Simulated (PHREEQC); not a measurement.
PHREEQC input (ion-association model, phreeqc.dat):

```
SOLUTION 1
  temp 18
  pressure 10
  units mol/kgw
  pH 7 charge
  Cl 0.0039
  S(6) 0.06438
  Mn(2) 0.064
  Mg 0.00038
END
```

Output (species under 1e-12 mol/kgw left out):

```
Initial solution 1.

-----------------------------Solution composition------------------------------

	Elements           Molality       Moles

	Cl                3.900e-03   3.900e-03
	Mg                3.800e-04   3.800e-04
	Mn(2)             6.400e-02   6.400e-02
	S(6)              6.438e-02   6.438e-02

----------------------------Description of solution----------------------------

                                       pH  =   2.817      Charge balance
                                       pe  =   4.000
    Specific Conductance (µS/cm,  18°C)  = 6257
                        Density (g/cm³)  =   1.00821
                               Volume (L)  =   1.00163
                        Activity of water  =   0.998
                 Ionic strength (mol/kgw)  =   1.572e-01
                       Mass of water (kg)  =   1.000e+00
                 Total alkalinity (eq/kg)  =  -3.900e-03
                       Temperature (°C)  =  18.00
                           Pressure (atm)  = 10.00
                  Electrical balance (eq)  =   5.829e-16
 Percent error, 100*(Cat-|An|)/(Cat+|An|)  =   0.00
                               Iterations  =  10
                                  Total H  = 1.110163e+02
                                  Total O  = 5.576374e+01

----------------------------Distribution of species----------------------------

                                               Log       Log       Log    mole V
   Species          Molality    Activity  Molality  Activity     Gamma  cm³/mol

   H+              1.886e-03   1.525e-03    -2.724    -2.817    -0.092      0.00
   OH-             5.269e-12   3.841e-12   -11.278   -11.416    -0.137     -3.89
   H2O             5.551e+01   9.981e-01     1.744    -0.001     0.000     18.03
Cl            3.900e-03
   Cl-             3.696e-03   2.720e-03    -2.432    -2.565    -0.133     18.15
   MnCl+           2.035e-04   1.540e-04    -3.691    -3.813    -0.121     -4.83
   MnCl2           1.710e-07   1.773e-07    -6.767    -6.751     0.016     95.41
   MnCl3-          1.802e-10   1.363e-10    -9.744    -9.865    -0.121     44.29
Mg            3.800e-04
   Mg+2            2.076e-04   7.627e-05    -3.683    -4.118    -0.435    -20.71
   MgSO4           1.724e-04   1.788e-04    -3.763    -3.748     0.016      5.57
Mn(2)         6.400e-02
   Mn+2            3.901e-02   1.387e-02    -1.409    -1.858    -0.449    -17.86
   MnSO4           2.479e-02   2.570e-02    -1.606    -1.590     0.016     26.01
   MnCl+           2.035e-04   1.540e-04    -3.691    -3.813    -0.121     -4.83
   MnCl2           1.710e-07   1.773e-07    -6.767    -6.751     0.016     95.41
   MnCl3-          1.802e-10   1.363e-10    -9.744    -9.865    -0.121     44.29
   MnOH+           1.719e-10   1.300e-10    -9.765    -9.886    -0.121     (0)
S(6)          6.438e-02
   SO4-2           3.741e-02   1.208e-02    -1.427    -1.918    -0.491     14.70
   MnSO4           2.479e-02   2.570e-02    -1.606    -1.590     0.016     26.01
   HSO4-           2.014e-03   1.530e-03    -2.696    -2.815    -0.119     40.03
   MgSO4           1.724e-04   1.788e-04    -3.763    -3.748     0.016      5.57

------------------------------Saturation indices-------------------------------

  Phase               SI** log IAP   log K(291 K,  10 atm)

  H2(g)           -13.67    -16.76   -3.09  H2
  H2O(g)           -1.69     -0.00    1.68  H2O
  Hausmannite     -37.85     24.96   62.80  Mn3O4
  Manganite       -14.75     10.59   25.34  MnOOH
  O2(g)           -58.35    -61.19   -2.84  O2
  Pyrochroite     -11.42      3.77   15.20  Mn(OH)2
  Pyrolusite      -25.12     17.41   42.52  MnO2:H2O

**For a gas, SI = log10(fugacity). Fugacity = pressure * phi / 1 atm.
  For ideal gases, phi = 1.
```

This is a speciation only: nothing precipitates in the calculation. Rows of some solids may be left out of the saturation table. The pe isn't typed and stays at its default of 4, so the indices of metals, sulfur and redox gases mean little. Solids whose constants lack an enthalpy keep their 25 °C log K in the table.
